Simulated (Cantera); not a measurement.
Cantera run:

```python
import numpy as np
import cantera as ct

gas_names = [...]  # 46 gases of nasa_gas.yaml made of F, H, N, O, Sr
cond_names = """
    H2O(s) H2O(L) Sr(a) Sr(b) Sr(L) SrF2(s) SrF2(L) SrO(s) SrO(L) SrO2H2(s) SrO2H2(L)
""".split()


# ... load() reads the species with a 1 bar reference pressure and builds the phases ...
atoms = {
    'SrF2': {'Sr': 1, 'F': 2},
    'H2O': {'H': 2, 'O': 1},
    'N2': {'N': 2},
}
top_T = {}  # K; cautious upper limits of use, not melting points


# ... equilibrate(T, P, feed) seeds the gas with the atoms and calls Mixture.equilibrate('TP', solver="vcs", rtol=1e-11, max_steps=5000) ...
results = []
T = 1498.15  # K
P = 13332.2  # Pa
for m in [0.13, 0.17, 0.23, 0.3, 0.41, 0.54, 0.72, 0.97, 1.3, 1.7, 2.3, 3.1]:
    feed = {'SrF2': 1, 'H2O': m, 'N2': 160}  # mol
    mix = equilibrate(T, P, feed)
    results.append((T, P, feed, dict(zip(mix.species_names, mix.species_moles))))

top = {s: max(r[3][s] / sum(r[3][g] for g in gas_names) for r in results) for s in gas_names}
cols = sorted((s for s in top if top[s] > 1e-05), key=lambda s: -top[s])[:6]
seen = [c for c in cond_names if any(r[3].get(c, 0) > 1e-12 for r in results)]
print("log10 of partial pressures in bar; condensed amounts in mol")
print(f"{'n(H2O)':>10s}" + "".join(f"{s[:9]:>10s}" for s in cols + seen))
for T, P, feed, n in results:
    ng = sum(n[g] for g in gas_names)
    print(f"{feed['H2O']:10.4g}" + "".join(f"{np.log10(max(n[s] / ng * P / 1e5, 1e-99)):10.3f}" for s in cols)
          + "".join(f"{n.get(c, 0):10.4g}" for c in seen))
```

Output:

```
log10 of partial pressures in bar; condensed amounts in mol
    n(H2O)        N2       H2O        HF        H2      SrF2   SrF2(s)    SrO(s)
      0.13    -0.876    -4.079    -4.313    -6.284    -5.749    0.9687   0.02919
      0.17    -0.876    -3.949    -4.248    -6.208    -5.749    0.9639   0.03393
      0.23    -0.876    -3.804    -4.176    -6.123    -5.749    0.9577   0.04011
       0.3    -0.876    -3.678    -4.113    -6.049    -5.749    0.9515   0.04638
      0.41    -0.876    -3.532    -4.040    -5.961    -5.749    0.9429   0.05492
      0.54    -0.877    -3.404    -3.976    -5.885    -5.749    0.9342   0.06365
      0.72    -0.877    -3.273    -3.910    -5.805    -5.749    0.9237   0.07417
      0.97    -0.878    -3.137    -3.842    -5.722    -5.749     0.911   0.08682
       1.3    -0.879    -3.005    -3.776    -5.641    -5.749    0.8966    0.1013
       1.7    -0.880    -2.886    -3.717    -5.567    -5.749    0.8813    0.1166
       2.3    -0.882    -2.752    -3.650    -5.484    -5.749    0.8613    0.1365
       3.1    -0.884    -2.620    -3.584    -5.401    -5.749    0.8382    0.1596
```

Method: chemical equilibrium by Gibbs-energy minimisation in Cantera with the NASA 1993 tables (ideal gas, pure condensed phases). Mutual solubility and eutectic melting of coexisting phases are not modelled.
